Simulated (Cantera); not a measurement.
A Cantera script and what it prints.

```python
import numpy as np
import cantera as ct

gas_names = """
    C CCL CCL2 CCL3 CCL4 CH CHCL CHCL3 CH2 CH2CL2 CH3 CH3CL CH4 C2 C2CL2 C2CL4 C2CL6 C2H C2HCL
    C2H2,acetylene C2H2,vinylidene C2H3,vinyl C2H4 C2H5 C2H6 C3 C3H3,propargyl C3H4,allene C3H4,propyne
    C3H4,cyclo- C3H5,allyl C3H6,propylene C3H6,cyclo- C3H7,n-propyl C3H7,i-propyl C3H8 C4 C4H2
    C4H4,1,3-cyclo- C4H6,butadiene C4H6,2-butyne C4H6,cyclo- C4H8,1-butene C4H8,cis2-buten
    C4H8,tr2-butene C4H8,isobutene C4H8,cyclo- C4H9,n-butyl C4H9,i-butyl C4H9,s-butyl C4H9,t-butyl
    C4H10,isobutane C4H10,n-butane C5 C5H6,1,3cyclo- C5H8,cyclo- C5H10,1-pentene C5H10,cyclo-
    C5H11,pentyl C5H11,t-pentyl C5H12,n-pentane C5H12,i-pentane CH3C(CH3)2CH3 C6H2 C6H5,phenyl C6H6
    C6H10,cyclo- C6H12,1-hexene C6H12,cyclo- C6H13,n-hexyl C7H7,benzyl C7H8 C7H14,1-heptene
    C7H15,n-heptyl C7H16,n-heptane C8H8,styrene C8H10,ethylbenz C8H16,1-octene C8H17,n-octyl
    C8H18,isooctane C8H18,n-octane C9H19,n-nonyl C10H8,naphthale C10H21,n-decyl C12H9,o-bipheny
    C12H10,bipheny CL CL2 H HCL H2 Si SiC SiC2 SiC4H12 SiCL SiCL2 SiCL3 SiCL4 SiH SiHCL3 SiH2 SiH2CL2
    SiH3 SiH3CL SiH4 Si2 Si2C Si3
""".split()
cond_names = """
    C(gr) C6H6(L) C7H8(L) C8H18(L),n-octa Si(cr) Si(L) SiC(b)
""".split()


def load(file, names, dense=False):
    # The tables refer to 1 bar. Condensed volumes are neglected.
    table = {s.name: s for s in ct.Species.list_from_file(file)}
    out = []
    for n in names:
        d = dict(table[n].input_data)
        d["thermo"] = dict(d["thermo"], **{"reference-pressure": 1e5})
        if dense:
            d["equation-of-state"] = {"model": "constant-volume", "density": "1e6 g/cm^3"}
        out.append(ct.Species.from_dict(d))
    return out


gas = ct.Solution(thermo="ideal-gas", species=load("nasa_gas.yaml", gas_names))
cond = {s.name: ct.Solution(thermo="fixed-stoichiometry", species=[s], name=s.name)
        for s in load("nasa_condensed.yaml", cond_names, dense=True)}
atoms = {
    'SiH2Cl2': {'Si': 1, 'H': 2, 'CL': 2},
    'C2H4': {'C': 2, 'H': 4},
    'H2': {'H': 2},
}
top_T = {'C(gr)': 4500, 'SiC(b)': 3050}  # K; cautious upper limits of use, not melting points


def equilibrate(T, P, feed):
    n = {}
    for name, mol in feed.items():
        for a, k in atoms[name].items():
            n[a] = n.get(a, 0.0) + k * mol
    gas.TPX = T, P, n
    mass = sum(n.values()) * gas.mean_molecular_weight
    gas.equilibrate("TP")
    valid = [c for c in cond.values() if c.min_temp <= T <= top_T.get(c.name, c.max_temp)]
    mix = ct.Mixture([(gas, mass / gas.mean_molecular_weight)] + [(c, 0.0) for c in valid])
    mix.T, mix.P = T, P
    mix.equilibrate("TP", solver="vcs", rtol=1e-11, max_steps=5000)
    return mix


results = []
feed = {'SiH2Cl2': 1, 'C2H4': 0.42, 'H2': 1800}  # mol
P = 140  # Pa
for T in [1650, 1750, 1850, 1950, 2050, 2150, 2250, 2350]:
    mix = equilibrate(T, P, feed)
    results.append((T, P, feed, dict(zip(mix.species_names, mix.species_moles))))

top = {s: max(r[3][s] / sum(r[3][g] for g in gas_names) for r in results) for s in gas_names}
cols = sorted((s for s in top if top[s] > 0.0001), key=lambda s: -top[s])[:8]
seen = [c for c in cond_names if any(r[3].get(c, 0) > 1e-12 for r in results)]
print("log10 of partial pressures in bar; condensed amounts in mol")
print(f"{'T/K':>10s}" + "".join(f"{s[:9]:>10s}" for s in cols + seen))
for T, P, feed, n in results:
    ng = sum(n[g] for g in gas_names)
    print(f"{T:10.4g}" + "".join(f"{np.log10(max(n[s] / ng * P / 1e5, 1e-99)):10.3f}" for s in cols)
          + "".join(f"{n.get(c, 0):10.4g}" for c in seen))
```

It prints:

```
log10 of partial pressures in bar; condensed amounts in mol
       T/K        H2         H       HCL        Si C2H2,acet        CL    SiC(b)
      1650    -2.855    -5.469    -5.812    -6.967   -10.218    -8.532    0.8391
      1750    -2.857    -5.062    -5.813    -6.890    -8.106    -8.130    0.8176
      1850    -2.861    -4.699    -5.817    -6.469    -6.930    -7.775    0.5222
      1950    -2.868    -4.375    -5.826    -6.145    -6.512    -7.458         0
      2050    -2.881    -4.085    -5.842    -6.141    -6.514    -7.176         0
      2150    -2.904    -3.827    -5.869    -6.147    -6.523    -6.928         0
      2250    -2.941    -3.600    -5.914    -6.161    -6.542    -6.713         0
      2350    -2.999    -3.403    -5.983    -6.184    -6.575    -6.533         0
```

Method: chemical equilibrium by Gibbs-energy minimisation in Cantera with the NASA 1993 tables (ideal gas, pure condensed phases).
